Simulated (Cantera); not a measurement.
A closed system holds: 1 mol C2H4, 0.019 mol O2, 30 mol N2, equilibrated at 16500 Torr.

Equilibrium computed with Cantera from the NASA thermochemical tables; the gas is ideal and each condensed phase is pure. Candidate condensed phases: C, C6H6, C7H8, C8H18, H2O; 136 gas species. Rates play no part. All values below are at 973 K.

Base state: N2 0.943, H2 0.0487, CH4 0.00672, CO 0.000704, H2O 0.000469, NH3 0.000161, CO2 1.09e-5 (mole fractions); condensed: C(graphite).

Q: What changes in the equilibrium state with this change: N2 from 30 to 0.39 mol?

A: 
```json
[
 {"species": "CH4", "before": "0.00672", "after": "0.384"},
 {"species": "H2", "before": "0.0487", "after": "0.368"},
 {"species": "N2", "before": "0.943", "after": "0.225"},
 {"species": "H2O", "before": "0.000469", "after": "0.0179"},
 {"species": "C2H6", "before": "1.28e-7", "after": "5.52e-5"},
 {"species": "CO2", "before": "1.09e-5", "after": "0.000277"},
 {"species": "C(graphite), mol", "before": "1.76", "after": "1.33"}
]
```
